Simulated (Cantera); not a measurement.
Standard-state values (1 bar) from the NASA 1993 polynomials, evaluated with Cantera. Values are per mole of reaction as written; species without (g) are pure solids or liquids, kept so even where they would boil at 1 bar. TiO: taken at fixed stoichiometry.

Task: Between 423 and 2023 K, where is each reaction favourable under standard conditions?
- 2 TiO2 + TiO = Ti3O5

Result: 
- 2 TiO2 + TiO = Ti3O5: ΔG° is -25 kJ at 423 K and -67 kJ at 2023 K; it stays negative (K > 1). ΔH° is -5 kJ and ΔS° 31 J/K at 2023 K.
